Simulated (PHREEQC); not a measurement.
Dissolve 0.0013 mol NH4HS and 0.00012 mol NaAsO2 per kg of water at 20 °C. Closed to the air; pH follows from the charge balance.

The numbers come from PHREEQC with the ion-association model, wateq4f.dat.

No solid was allowed to form.

**Question.** What pH, ionic strength does the model give?

**Answer.** pH 8.80; ionic strength 0.00117 mol/kgw.

**Question.** In which forms is S present?

**Answer.** HS- 80 %, AsS(OH)(HS)- 18 %, H2S 1.3 % of the S.

The polysulfide entries of wateq4f.dat were taken out for this run.
